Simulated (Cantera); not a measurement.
Predominance diagram of Fe at 950 K against the partial pressures of O₂ and S₂ (log10, bar). Cantera with NASA thermochemical tables; ideal gases at 1 bar, condensed phases pure. Candidates: Fe(α), FeO(s), FeS(s), FeSO₄(s), FeS₂(s), Fe₂O₃(s), Fe₂(SO₄)₃(s), Fe₃O₄(s). Only these pure phases compete in this equilibrium. FeO, FeS: taken at fixed stoichiometry.

Q: Which phase is stable at these pairs, and which metal-bearing vapour leads over it? (-11, -17.3); (-15, -17.3); (-10, -15.7); (-13, -5.7); (-13, -15.7); (-6, -19); (-7, -17.3)

A: 
| log p(O₂) | log p(S₂) | phase | chief vapour | log p (bar) |
|---|---|---|---|---|
| -11 | -17.3 | Fe₂O₃(s) | FeO | -21.3 |
| -15 | -17.3 | Fe₃O₄(s) | Fe | -19.7 |
| -10 | -15.7 | Fe₂O₃(s) | FeO | -21.5 |
| -13 | -5.7 | Fe₃O₄(s) | FeO | -20.9 |
| -13 | -15.7 | Fe₃O₄(s) | FeO | -20.9 |
| -6 | -19 | Fe₂O₃(s) | FeO | -22.5 |
| -7 | -17.3 | Fe₂O₃(s) | FeO | -22.3 |
